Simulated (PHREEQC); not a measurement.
## Buffer: speciation

Consider water at 74 °C with 150 mmol/kgw NaHSO4, 2 mmol/kgw Na2B4O7 and 1.8 mmol/kgw NaCl. Closed to the air; pH follows from the charge balance.

The numbers come from PHREEQC with the Pitzer model, pitzer.dat.

Q: Give the saturation index SI = log(IAP/K) of Thenardite (Na2SO4), Halite (NaCl), before anything precipitates. Which could form?

A: Thenardite -3.51; Halite -5.49. All of them are undersaturated. (pH 1.60.)

Constants without temperature data keep their 25 °C values here.

A positive SI says that a solid can form, not how fast.
